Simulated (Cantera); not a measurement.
Standard-state values (1 bar) from the NASA 1993 polynomials, evaluated with Cantera. Values are per mole of reaction as written; species without (g) are pure solids or liquids, kept so even where they would boil at 1 bar.

### Question
Between 300 and 550 K, where is each reaction favourable under standard conditions?
- 2 O(g) + 2 TiCl2 ⇌ TiCl4(g) + TiO2
- 2 Ti2O3 + 2 Cl2(g) ⇌ TiCl4 + 3 TiO2

### Answer
- 2 O(g) + 2 TiCl2 ⇌ TiCl4(g) + TiO2: ΔG° is -1148 kJ at 300 K and -1123 kJ at 550 K; it stays negative (K > 1). ΔH° is -1182 kJ and ΔS° -108 J/K at 550 K.
- 2 Ti2O3 + 2 Cl2(g) ⇌ TiCl4 + 3 TiO2: ΔG° is -537 kJ at 300 K and -491 kJ at 550 K; it stays negative (K > 1). ΔH° is -593 kJ and ΔS° -186 J/K at 550 K.
